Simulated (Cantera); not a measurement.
Cantera run, input and output.

```python
import numpy as np
import cantera as ct

gas = ct.Solution("gri30.yaml")
gas.TPX = 950, 101325, {'C2H6': 0.015, 'O2': 0.0086, 'N2': 1}
inlet = ct.Reservoir(gas, clone=True)

reactor = ct.IdealGasConstPressureReactor(gas, energy="off", clone=False)
exhaust = ct.Reservoir(gas, clone=True)
tau = [20, 6, 1.8, 0.55, 0.17, 0.05, 0.015, 0.0046, 0.0014, 0.00042, 0.00013][0]
for a, b in ((inlet, reactor), (reactor, exhaust)):
    ct.MassFlowController(a, b, mdot=lambda t: reactor.mass / tau)
net = ct.ReactorNet([reactor])
show = ['C2H6', 'O2', 'HCO', 'H', 'H2O2']

rows = []
print(f"{'tau/s':>10s}{'T/K':>9s}" + "".join(f"{s:>11s}" for s in show))
for tau in [20, 6, 1.8, 0.55, 0.17, 0.05, 0.015, 0.0046, 0.0014, 0.00042, 0.00013]:
    net.initial_time = 0.0
    net.advance(30 * tau)
    before = gas.X
    net.advance(40 * tau)
    drift = np.max(np.abs(gas.X - before) / (gas.X + 1e-9))
    rows.append([gas.T, *gas[show].X, drift])
    print(f"{tau:10.3e}{gas.T:9.1f}" + "".join(f"{x:11.3e}" for x in gas[show].X))
```

Result:

```
     tau/s      T/K       C2H6         O2        HCO          H       H2O2
 2.000e+01    950.0  1.610e-03  1.814e-04  9.551e-10  4.249e-08  5.052e-07
 6.000e+00    950.0  2.470e-03  3.556e-04  2.741e-09  6.760e-08  2.450e-06
 1.800e+00    950.0  3.695e-03  7.212e-04  6.858e-09  1.033e-07  1.299e-05
 5.500e-01    950.0  5.486e-03  1.770e-03  1.078e-08  1.239e-07  7.995e-05
 1.700e-01    950.0  1.465e-02  8.401e-03  4.140e-15  1.493e-11  5.240e-08
 5.000e-02    950.0  1.465e-02  8.402e-03  2.221e-16  6.599e-12  4.403e-09
 1.500e-02    950.0  1.465e-02  8.402e-03  1.395e-17  4.487e-12  2.080e-10
 4.600e-03    950.0  1.465e-02  8.402e-03  1.302e-18  3.324e-12  5.455e-12
 1.400e-03    950.0  1.465e-02  8.402e-03  1.402e-19  1.998e-12  6.587e-14
 4.200e-04    950.0  1.465e-02  8.402e-03  1.323e-20  7.967e-13  2.997e-16
 1.300e-04    950.0  1.465e-02  8.402e-03  1.245e-21  2.099e-13  6.366e-19
```

Model: GRI-Mech 3.0 (53 species, 325 reactions), integrated in Cantera. GRI-Mech 3.0 stops at C3 and has no aromatics, soot or wall deposition, so with more carbon than oxygen in the feed, carbon stays in small species such as C2H2 where larger ones or solid carbon would form.
